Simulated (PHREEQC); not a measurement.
## Spent oxide etchant: speciation

Solution (10 °C): 17 mmol/kgw HF, 5 mmol/kgw H2SiF6 and 0.81 mmol/kgw H3BO3. Closed to the air; pH follows from the charge balance.

Computed with PHREEQC (ion-association model, phreeqc.dat).

**Question.** Give the saturation index SI = log(IAP/K) of Chalcedony (SiO2), SiO2(a) (SiO2), Quartz (SiO2), before anything precipitates. Which could form?

**Answer.** Chalcedony -3.75; SiO2(a) -4.65; Quartz -3.27. All of them are undersaturated. (pH 1.97.)

At this temperature some constants are extrapolated from 25 °C, and those without enthalpy data are left unchanged. SiF6-2 is the database's only silicon fluoride. Real BF4- forms and hydrolyses slowly; the run takes it at equilibrium.
